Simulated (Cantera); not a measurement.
An adiabatic, constant-volume homogeneous reactor starts with C2H4 : O2 : N2 = 1 : 8.82 : 33.2 (molar parts), equivalence ratio 0.34, at 1375 K and 101000 Pa.

Cantera simulation using GRI-Mech 3.0 (53 species, 325 reactions); the numbers are that mechanism's predictions, not measurements. GRI-Mech 3.0 was tuned for natural gas; its chemistry of ethylene as a main component is partial and can be far from experiment.

One state of this run: T (K) = 2223; P (bar) = 1.66; x C2H4 = <1e-12; x O2 = 0.132; x CO2 = 0.0394; x HO2 = 6.27e-6; x OH = 0.00836; x CH3 = <1e-12; x CH2O = 2.65e-12. x: mole fraction; the columns are a selection and need not sum to one.

Problem. Which value of t (s) does it belong to?
A) 0.000492
B) 0.0170
C) 0.00289
D) 0.000203

Solution. D, 0.000203
